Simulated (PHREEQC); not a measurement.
Ultrapure water in contact with air or piping: an equilibrium model

Model water analysis in mmol/kgw, 25 °C, pH 6.51, pe 2.6:

```
constituent           mmol/kgw
--------------------  --------
Na                    0.000867
K                      0.00282
Ca                    0.000932
Mg                    1.72e-05
Cl                     0.00181
S(6)                   0.00157
Alkalinity (meq/kgw)  0.000464
N(-3)                 2.78e-05
Ba                       3e-06
Br                    8.17e-07
B                      1.1e-06
Sr                    1.11e-06
```

Valence states are taken as typed.

The numbers come from PHREEQC with the ion-association model, phreeqc.dat.

Each row changes one thing in this solution. This is a speciation only: nothing precipitates in the calculation.

```
case                                               ionic strength (mol/kgw)  HCO3- (mol/kgw)  CO2 (mol/kgw)  CaSO4 (mol/kgw)  CO3-2 (mol/kgw)  HSO4- (mol/kgw)  SI of Barite (BaSO4)  SI of Gypsum (CaSO4:2H2O)
-------------------------------------------------  ------------------------  ---------------  -------------  ---------------  ---------------  ---------------  --------------------  -------------------------
as made                                                             8.35e-6          7.41e-7        5.13e-7         2.53e-10         1.14e-10         4.67e-11                 -4.50                      -7.27
all concentrations times 2 at the same typed pH                     1.64e-5                ?        8.33e-7         9.99e-10                ?         9.30e-11                 -3.90                      -6.67
S(6) from 0.00157 to 0.000785 mmol/kgw                              6.78e-6          7.41e-7        5.13e-7         1.27e-10         1.13e-10         2.34e-11                 -4.80                      -7.57
pH from 6.51 to 6.81 at the same alkalinity                         8.20e-6          5.53e-7        1.92e-7         2.53e-10         1.69e-10         2.34e-11                 -4.50                      -7.27
temperature from 25 to 70 °C at the same typed pH                   8.35e-6          2.49e-7        1.56e-7         3.39e-10         6.06e-11         1.44e-10                 -4.80                      -7.15
pH from 6.51 to 5.51 at the same alkalinity                         1.11e-5          3.56e-6        2.47e-5         2.52e-10         5.47e-11         4.66e-10                 -4.50                      -7.27
```

**Question.** Complete the blanks.

**Answer.** 
- all concentrations times 2 at the same typed pH, HCO3- (mol/kgw): 1.20e-6
- all concentrations times 2 at the same typed pH, CO3-2 (mol/kgw): 1.86e-10

Constants without temperature data keep their 25 °C values here.
